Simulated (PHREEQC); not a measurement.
Part of a PHREEQC output (ion-association model, phreeqc.dat) (species under 1e-09 mol/kgw left out):

```
Initial solution 1.

-----------------------------Solution composition------------------------------

	Elements           Molality       Moles

	Na                4.400e-01   4.400e-01
	S(6)              4.400e-01   4.400e-01

----------------------------Description of solution----------------------------

                                       pH  =   0.948      Charge balance
                                       pe  =   4.000
    Specific Conductance (µS/cm,  25°C)  = 67777
                        Density (g/cm³)  =   1.03480
                               Volume (L)  =   1.01743
                        Activity of water  =   0.983
                 Ionic strength (mol/kgw)  =   6.547e-01
                       Mass of water (kg)  =   1.000e+00
                 Total alkalinity (eq/kg)  =  -4.400e-01
                       Temperature (°C)  =  25.00
                  Electrical balance (eq)  =   1.847e-10
 Percent error, 100*(Cat-|An|)/(Cat+|An|)  =   0.00
                               Iterations  =   8
                                  Total H  = 1.114524e+02
                                  Total O  = 5.726622e+01

----------------------------Distribution of species----------------------------

                                               Log       Log       Log    mole V
   Species          Molality    Activity  Molality  Activity     Gamma  cm³/mol

   H+              1.492e-01   1.127e-01    -0.826    -0.948    -0.122      0.00
   H2O             5.551e+01   9.832e-01     1.744    -0.007     0.000     18.07
Na            4.400e-01
   Na+             3.982e-01   2.856e-01    -0.400    -0.544    -0.144     -0.52
   NaSO4-          4.180e-02   2.830e-02    -1.379    -1.548    -0.169     21.09
S(6)          4.400e-01
   HSO4-           2.908e-01   2.166e-01    -0.536    -0.664    -0.128     40.95
   SO4-2           1.074e-01   1.977e-02    -0.969    -1.704    -0.735     17.45
   NaSO4-          4.180e-02   2.830e-02    -1.379    -1.548    -0.169     21.09

------------------------------Saturation indices-------------------------------

  Phase               SI** log IAP   log K(298 K,   1 atm)

  H2(g)            -9.94    -13.05   -3.10  H2
  H2O(g)           -1.51     -0.01    1.50  H2O
  O2(g)           -63.41    -66.30   -2.89  O2

**For a gas, SI = log10(fugacity). Fugacity = pressure * phi / 1 atm.
  For ideal gases, phi = 1.
```

### Question
What share of the Na does its main species hold, and what mean charge does dissolved Na carry?

### Answer
Na+ holds 90 % of the Na; over all its species the charge per Na is 0.81.

Precipitation was switched off in this run. Rows of some solids may be left out of the saturation table. The pe isn't typed and stays at its default of 4, so the indices of metals, sulfur and redox gases mean little.
